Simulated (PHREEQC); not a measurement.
A PHREEQC input (ion-association model, phreeqc.dat):

```
SOLUTION 1
  temp 76
  units g/L
  pH 6.23
  pe 0.6
  Na 4030
  K 80
  Ca 7.55
  Mg 475
  Cl 4600
  S(6) 3960 as SO4
  Alkalinity 0.00584 as HCO3
  Sr 2.65
  Br 314
END
USE solution 1
EQUILIBRIUM_PHASES 1
  Celestite 0 0
  Quartz 0 0.5
  CO2(g) -2 10
END
```

It stops with these messages:

```
ERROR: Solute mass exceeds solution mass in conversion from /kgs to /kgw.
ERROR: Program terminating due to input errors.
```

The fault: the units line changed with the numbers kept. The line should read `units mg/kgw` where the input has `units g/L`. With the mend the run ends at pH 5.32 and ionic strength 0.221 mol/kgw.
